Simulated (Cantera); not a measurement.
A perfectly stirred reactor is fed with C₂H₄ : O₂ : N₂ = 1 : 3.9 : 61.9 (molar parts), at 5.00 bar; it is adiabatic with a 748 K inlet, and is followed from long to short residence time, starting on the burning branch (τ in s: 0.026, 0.013, 0.0063, 0.0031, 0.0015, 0.00076, 0.00037, 0.00018, 9.1e-05, 4.5e-05, 2.2e-05, 1.1e-05).

Cantera simulation using GRI-Mech 3.0 (53 species, 325 reactions); the numbers are that mechanism's predictions, not measurements. GRI-Mech 3.0 was tuned for natural gas; its chemistry of ethylene as a main component is partial and can be far from experiment.

x: mole fraction; the columns are a selection and need not sum to one.

| τ (s) | T (K) | x C₂H₄ | x O₂ | x CH₂CO | x NO | x H₂O₂ | x HCN | x CO |
|---|---|---|---|---|---|---|---|---|
| 0.026 | 1319 | 4.61e-5 | 0.0144 | 2.12e-5 | 5.13e-7 | 3.05e-7 | 6.13e-9 | ___ |
| 0.013 | 1309 | 7.48e-5 | 0.0150 | 3.41e-5 | 3.61e-7 | 5.17e-7 | 7.25e-9 | ___ |
| 0.0063 | 1282 | 0.000160 | 0.0167 | 6.74e-5 | 1.71e-7 | 1.26e-6 | 8.46e-9 | ___ |
| 0.0031 | 748 | 0.0150 | 0.0584 | <1e-12 | <1e-12 | <1e-12 | <1e-12 | <1e-12 |
| 0.0015 | 748 | 0.0150 | 0.0584 | <1e-12 | <1e-12 | <1e-12 | <1e-12 | <1e-12 |
| 0.00076 | 748 | 0.0150 | 0.0584 | <1e-12 | <1e-12 | <1e-12 | <1e-12 | <1e-12 |
| 0.00037 | 748 | 0.0150 | 0.0584 | <1e-12 | <1e-12 | <1e-12 | <1e-12 | <1e-12 |
| 0.00018 | 748 | 0.0150 | 0.0584 | <1e-12 | <1e-12 | <1e-12 | <1e-12 | <1e-12 |
| 9.1e-5 | 748 | 0.0150 | 0.0584 | <1e-12 | <1e-12 | <1e-12 | <1e-12 | <1e-12 |
| 4.5e-5 | 748 | 0.0150 | 0.0584 | <1e-12 | <1e-12 | <1e-12 | <1e-12 | <1e-12 |
| 2.2e-5 | 748 | 0.0150 | 0.0584 | <1e-12 | <1e-12 | <1e-12 | <1e-12 | <1e-12 |
| 1.1e-5 | 748 | 0.0150 | 0.0584 | <1e-12 | <1e-12 | <1e-12 | <1e-12 | <1e-12 |

What belongs in the gaps?


- 0.026, x CO: 0.00138
- 0.013, x CO: 0.00239
- 0.0063, x CO: 0.00494
